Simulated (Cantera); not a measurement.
What does this Cantera script print?

```python
import numpy as np
import cantera as ct

gas_names = [...]  # 139 gases of nasa_gas.yaml made of C, H, N, O, Ti
cond_names = """
    C(gr) C6H6(L) C7H8(L) C8H18(L),n-octa H2O(s) H2O(L) Ti(a) Ti(b) Ti(L) TiC(s) TiC(L) TiN(s) TiN(L)
    TiO(a) TiO(b) TiO(L) TiO2(ru) TiO2(L) Ti2O3(a) Ti2O3(b) Ti2O3(L) Ti3O5(a) Ti3O5(b) Ti3O5(L) Ti4O7(s)
    Ti4O7(L)
""".split()


# ... load() reads the species with a 1 bar reference pressure and builds the phases ...
atoms = {
    'Ti(OiPr)4': {'Ti': 1, 'C': 12, 'H': 28, 'O': 4},
    'N2': {'N': 2},
}
top_T = {'C(gr)': 4500}  # K; cautious upper limits of use, not melting points


# ... equilibrate(T, P, feed) seeds the gas with the atoms and calls Mixture.equilibrate('TP', solver="vcs", rtol=1e-11, max_steps=5000) ...
results = []
feed = {'Ti(OiPr)4': 1, 'N2': 14}  # mol
P = 10000  # Pa
for T in [1050, 1200, 1350, 1500, 1650, 1800, 1950, 2100]:
    mix = equilibrate(T, P, feed)
    results.append((T, P, feed, dict(zip(mix.species_names, mix.species_moles))))
    x = sorted(zip(gas.X, gas.species_names), reverse=True)
    print(f"T = {T:g} K  P = {P:g} Pa  gas = {mix.phase_moles(0):.4g} mol")
    print("   x: " + "  ".join(f"{s} {v:.3e}" for v, s in x if v > 1e-06))
    print("   condensed (mol): " + ("  ".join(f"{mix.phase(i).name} {mix.phase_moles(i):.4g}"
          for i in range(1, mix.n_phases) if mix.phase_moles(i) > 1e-12) or "none"))
```

Output:

```
T = 1050 K  P = 10000 Pa  gas = 29.94 mol
   x: N2 4.675e-01  H2 4.645e-01  CO 6.605e-02  CH4 1.235e-03  H2O 5.568e-04  CO2 9.326e-05  NH3 9.183e-06  HCN 5.183e-06
   condensed (mol): C(gr) 9.982  TiO2(ru) 1
T = 1200 K  P = 10000 Pa  gas = 31.48 mol
   x: H2 4.439e-01  N2 4.288e-01  CO 1.268e-01  CH4 3.112e-04  H2O 1.461e-04  HCN 3.251e-05  CO2 3.041e-05  NH3 3.701e-06
   condensed (mol): C(gr) 7.995  TiN(s) 1
T = 1350 K  P = 10000 Pa  gas = 31.5 mol
   x: H2 4.442e-01  N2 4.286e-01  CO 1.270e-01  HCN 1.422e-04  CH4 1.137e-04  H2O 3.231e-05  H 5.023e-06  CO2 4.700e-06  NH3 1.983e-06  HNC 1.397e-06
   condensed (mol): C(gr) 7.993  TiN(s) 1
T = 1500 K  P = 10000 Pa  gas = 31.5 mol
   x: H2 4.441e-01  N2 4.284e-01  CO 1.270e-01  HCN 4.611e-04  CH4 5.068e-05  H 3.710e-05  H2O 9.685e-06  HNC 7.783e-06  C2H2,acetylene 4.008e-06  NH3 1.200e-06  CO2 1.070e-06
   condensed (mol): C(gr) 7.984  TiN(s) 1
T = 1650 K  P = 10000 Pa  gas = 32 mol
   x: N2 4.369e-01  H2 4.367e-01  CO 1.250e-01  HCN 1.207e-03  H 1.898e-04  HNC 3.169e-05  CH4 2.534e-05  C2H2,acetylene 1.992e-05  H2O 3.512e-06
   condensed (mol): C(gr) 6.958  TiC(s) 1
T = 1800 K  P = 10000 Pa  gas = 32.01 mol
   x: N2 4.360e-01  H2 4.355e-01  CO 1.250e-01  HCN 2.675e-03  H 7.472e-04  HNC 1.015e-04  C2H2,acetylene 7.637e-05  CH4 1.459e-05  H2O 1.551e-06
   condensed (mol): C(gr) 6.906  TiC(s) 1
T = 1950 K  P = 10000 Pa  gas = 32.04 mol
   x: N2 4.342e-01  H2 4.328e-01  CO 1.249e-01  HCN 5.223e-03  H 2.385e-03  HNC 2.705e-04  C2H2,acetylene 2.365e-04  CH4 9.113e-06  CH3 1.000e-06
   condensed (mol): C(gr) 6.808  TiC(s) 1
T = 2100 K  P = 10000 Pa  gas = 32.1 mol
   x: N2 4.312e-01  H2 4.273e-01  CO 1.246e-01  HCN 9.206e-03  H 6.441e-03  HNC 6.218e-04  C2H2,acetylene 6.173e-04  CH4 6.024e-06  CN 4.061e-06  C2N2 1.919e-06  CH3 1.770e-06
   condensed (mol): C(gr) 6.644  TiC(s) 1
```

Cantera equilibrium calculation (NASA polynomials, part measured and part estimated; ideal gas, pure solids and liquids). The feed counts by its element totals alone. TiN, TiC: taken at fixed stoichiometry. Condensed phases not in the tables: solid solutions among these carbides, nitrides and lower oxides.
